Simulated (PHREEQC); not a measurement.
Part of a PHREEQC output (ion-association model, phreeqc.dat) (species under 1e-09 mol/kgw left out):

```
Initial solution 1.

-----------------------------Solution composition------------------------------

	Elements           Molality       Moles

	Ca                8.400e-05   8.400e-05
	Cl                2.000e-04   2.000e-04
	F                 2.800e-03   2.800e-03
	Mn(2)             9.500e-03   9.500e-03
	Na                2.832e-03   2.832e-03
	S(6)              9.500e-03   9.500e-03

----------------------------Description of solution----------------------------

                                       pH  =   6.871      Charge balance
                                       pe  =   4.000
    Specific Conductance (µS/cm,  20°C)  = 1575
                        Density (g/cm³)  =   0.99974
                               Volume (L)  =   1.00182
                        Activity of water  =   1.000
                 Ionic strength (mol/kgw)  =   3.150e-02
                       Mass of water (kg)  =   1.000e+00
                 Total alkalinity (eq/kg)  =   1.357e-16
                       Temperature (°C)  =  20.00
                  Electrical balance (eq)  =   1.531e-13
 Percent error, 100*(Cat-|An|)/(Cat+|An|)  =   0.00
                               Iterations  =   4
                                  Total H  = 1.110124e+02
                                  Total O  = 5.554422e+01

----------------------------Distribution of species----------------------------

                                               Log       Log       Log    mole V
   Species          Molality    Activity  Molality  Activity     Gamma  cm³/mol

   H+              1.542e-07   1.346e-07    -6.812    -6.871    -0.059      0.00
   OH-             6.037e-08   5.084e-08    -7.219    -7.294    -0.075     -4.16
   H2O             5.551e+01   9.996e-01     1.744    -0.000     0.000     18.05
Ca            8.400e-05
   Ca+2            6.273e-05   3.346e-05    -4.203    -4.475    -0.273    -17.81
   CaSO4           2.127e-05   2.142e-05    -4.672    -4.669     0.003      7.30
Cl            2.000e-04
   Cl-             1.969e-04   1.662e-04    -3.706    -3.779    -0.074     18.04
   MnCl+           3.064e-06   2.610e-06    -5.514    -5.583    -0.070     -4.35
F             2.800e-03
   F-              2.725e-03   2.295e-03    -2.565    -2.639    -0.075     -1.25
   MnF+            7.182e-05   6.119e-05    -4.144    -4.213    -0.070     (0)
   NaF             3.101e-06   3.123e-06    -5.509    -5.505     0.003      7.06
   HF              4.207e-07   4.237e-07    -6.376    -6.373     0.003     12.26
   HF2-            4.218e-09   3.578e-09    -8.375    -8.446    -0.071     21.94
Mn(2)         9.500e-03
   Mn+2            7.114e-03   3.854e-03    -2.148    -2.414    -0.266    -19.19
   MnSO4           2.310e-03   2.327e-03    -2.636    -2.633     0.003     24.92
   MnF+            7.182e-05   6.119e-05    -4.144    -4.213    -0.070     (0)
   MnCl+           3.064e-06   2.610e-06    -5.514    -5.583    -0.070     -4.35
   MnOH+           5.705e-07   4.861e-07    -6.244    -6.313    -0.070     (0)
Na            2.832e-03
   Na+             2.779e-03   2.365e-03    -2.556    -2.626    -0.070     -1.55
   NaSO4-          5.025e-05   4.293e-05    -4.299    -4.367    -0.068     15.13
   NaF             3.101e-06   3.123e-06    -5.509    -5.505     0.003      7.06
S(6)          9.500e-03
   SO4-2           7.118e-03   3.741e-03    -2.148    -2.427    -0.279     14.32
   MnSO4           2.310e-03   2.327e-03    -2.636    -2.633     0.003     24.92
   NaSO4-          5.025e-05   4.293e-05    -4.299    -4.367    -0.068     15.13
   CaSO4           2.127e-05   2.142e-05    -4.672    -4.669     0.003      7.30
   HSO4-           5.186e-08   4.399e-08    -7.285    -7.357    -0.071     40.04

------------------------------Saturation indices-------------------------------

  Phase               SI** log IAP   log K(293 K,   1 atm)

  Fluorite          0.91     -9.75  -10.66  CaF2
  Gypsum           -2.32     -6.90   -4.58  CaSO4:2H2O
  H2(g)           -21.78    -24.87   -3.09  H2
  H2O(g)           -1.63     -0.00    1.63  H2O
  Halite           -7.97     -6.41    1.57  NaCl
  Hausmannite      -6.56     55.72   62.29  Mn3O4
  Manganite        -3.14     22.20   25.34  MnOOH
  O2(g)           -41.43    -44.28   -2.85  O2
  Pyrochroite      -3.87     11.33   15.20  Mn(OH)2
  Pyrolusite       -9.12     33.07   42.19  MnO2:H2O

**For a gas, SI = log10(fugacity). Fugacity = pressure * phi / 1 atm.
  For ideal gases, phi = 1.
```

Q: What share of the Na does its main species hold, and what mean charge does dissolved Na carry?

A: Na+ holds 98 % of the Na; over all its species the charge per Na is 0.96.

No solid was allowed to form. Saturation is exceeded, for instance for Fluorite; the values hold only as long as no solid forms. Species that the database lacks are ignored. Rows of some solids may be left out of the saturation table. The pe isn't typed and stays at its default of 4, so the indices of metals, sulfur and redox gases mean little.
